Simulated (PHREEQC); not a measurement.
PHREEQC input (ion-association model, wateq4f.dat):

```
SOLUTION 1
  temp 25
  units mol/kgw
  pH 7 charge
  N(5) 0.3258
  Pb 0.16
  K 0.0058
  S(6) 0.00016
  Na 0.00032
END
```

Output (species under 1e-10 mol/kgw left out):

```
Initial solution 1.

-----------------------------Solution composition------------------------------

	Elements           Molality       Moles

	K                 5.800e-03   5.800e-03
	N(5)              3.258e-01   3.258e-01
	Na                3.200e-04   3.200e-04
	Pb                1.600e-01   1.600e-01
	S(6)              1.600e-04   1.600e-04

----------------------------Description of solution----------------------------

                                       pH  =   4.220      Charge balance
                                       pe  =   4.000
                        Activity of water  =   0.993
                 Ionic strength (mol/kgw)  =   3.314e-01
                       Mass of water (kg)  =   1.000e+00
                 Total alkalinity (eq/kg)  =  -1.929e-16
                       Temperature (°C)  =  25.00
                  Electrical balance (eq)  =  -2.017e-13
 Percent error, 100*(Cat-|An|)/(Cat+|An|)  =  -0.00
                               Iterations  =  11
                                  Total H  = 1.110126e+02
                                  Total O  = 5.648433e+01

----------------------------Distribution of species----------------------------

                                               Log       Log       Log    mole V
   Species          Molality    Activity  Molality  Activity     Gamma  cm³/mol

   H+              7.731e-05   6.020e-05    -4.112    -4.220    -0.109      0.00
   OH-             2.480e-10   1.651e-10    -9.605    -9.782    -0.177     (0)
   H2O             5.551e+01   9.929e-01     1.744    -0.003     0.000     18.07
K             5.800e-03
   K+              5.800e-03   3.906e-03    -2.237    -2.408    -0.172     (0)
   KSO4-           3.714e-07   2.658e-07    -6.430    -6.575    -0.145     (0)
N(5)          3.258e-01
   NO3-            2.486e-01   1.615e-01    -0.605    -0.792    -0.187     (0)
   PbNO3+          7.722e-02   5.651e-02    -1.112    -1.248    -0.136     (0)
Na            3.200e-04
   Na+             3.200e-04   2.306e-04    -3.495    -3.637    -0.142     (0)
   NaSO4-          1.564e-08   1.119e-08    -7.806    -7.951    -0.145     (0)
Pb            1.600e-01
   Pb+2            8.251e-02   2.366e-02    -1.083    -1.626    -0.543     (0)
   PbNO3+          7.722e-02   5.651e-02    -1.112    -1.248    -0.136     (0)
   PbSO4           1.194e-04   1.289e-04    -3.923    -3.890     0.033     (0)
   Pb2OH+3         6.699e-05   4.030e-06    -4.174    -5.395    -1.221     (0)
   PbOH+           1.040e-05   7.609e-06    -4.983    -5.119    -0.136     (0)
   Pb(SO4)2-2      2.284e-08   6.550e-09    -7.641    -8.184    -0.543     (0)
S(6)          1.600e-04
   PbSO4           1.194e-04   1.289e-04    -3.923    -3.890     0.033     (0)
   SO4-2           4.009e-05   9.686e-06    -4.397    -5.014    -0.617     (0)
   KSO4-           3.714e-07   2.658e-07    -6.430    -6.575    -0.145     (0)
   HSO4-           8.168e-08   5.669e-08    -7.088    -7.247    -0.159     (0)
   Pb(SO4)2-2      2.284e-08   6.550e-09    -7.641    -8.184    -0.543     (0)
   NaSO4-          1.564e-08   1.119e-08    -7.806    -7.951    -0.145     (0)

------------------------------Saturation indices-------------------------------

  Phase               SI** log IAP   log K(298 K,   1 atm)

  Anglesite         1.15     -6.64   -7.79  PbSO4
  H2(g)           -16.44    -19.59   -3.15  H2
  H2O(g)           -1.51     -0.00    1.51  H2O
  Larnakite         0.45      0.17   -0.28  PbO:PbSO4
  Litharge         -5.91      6.81   12.72  PbO
  Massicot         -6.10      6.81   12.91  PbO
  Minium          -36.82     36.87   73.69  Pb3O4
  Mirabilite      -11.20    -12.32   -1.11  Na2SO4:10H2O
  O2(g)           -50.31    -53.20   -2.89  O2
  Pb(OH)2          -1.34      6.81    8.15  Pb(OH)2
  Pb2O(OH)2       -12.58     13.62   26.20  PbO:Pb(OH)2
  Pb2O3           -30.98     30.06   61.04  Pb2O3
  Pb3O2SO4         -3.42      6.98   10.40  PbSO4:2PbO
  Pb4(OH)6SO4      -7.31     13.79   21.10  Pb4(OH)6SO4
  Pb4O3SO4         -8.30     13.80   22.10  PbSO4:3PbO
  PbMetal         -13.90     -9.63    4.27  Pb
  PbO:0.3H2O       -6.17      6.81   12.98  PbO:0.33H2O
  Plattnerite     -26.05     23.25   49.30  PbO2
  Thenardite      -12.11    -12.29   -0.18  Na2SO4

**For a gas, SI = log10(fugacity). Fugacity = pressure * phi / 1 atm.
  For ideal gases, phi = 1.
```

This is a speciation only: nothing precipitates in the calculation. The solution is supersaturated, for example in Anglesite, Larnakite, so a real one may precipitate; this is no full list. Rows of some solids may be left out of the saturation table. The pe isn't typed and stays at its default of 4, so the indices of metals, sulfur and redox gases mean little.
